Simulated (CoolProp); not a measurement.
The fluid at 298.15 K and 0.0228 MPa is throttled through a valve to 0.00598 MPa with no heat exchange. The same conditions are run with several fluids, on thermodynamics alone (safety and materials aside).

Computed with CoolProp (reference Helmholtz-energy equation of state of each fluid (isobutane: Bücker 2006; R1234yf: Lemmon 2022; hydrogen sulfide: Lemmon 2006; dry air: Lemmon 2000; R365MFC: Lemmon 2016)). Blends and air are pseudo-pure fits.

```json
[
 {"fluid": "isobutane", "temperature change (K)": "-0.4", "final density (kg/m³)": "0.141"},
 {"fluid": "R1234yf", "temperature change (K)": "-0.3", "final density (kg/m³)": "0.276"},
 {"fluid": "hydrogen sulfide", "temperature change (K)": "-0.3", "final density (kg/m³)": "0.0823"},
 {"fluid": "dry air", "temperature change (K)": "-0.0", "final density (kg/m³)": "0.0699"},
 {"fluid": "R365MFC", "temperature change (K)": "-0.6", "final density (kg/m³)": "0.359"}
]
```
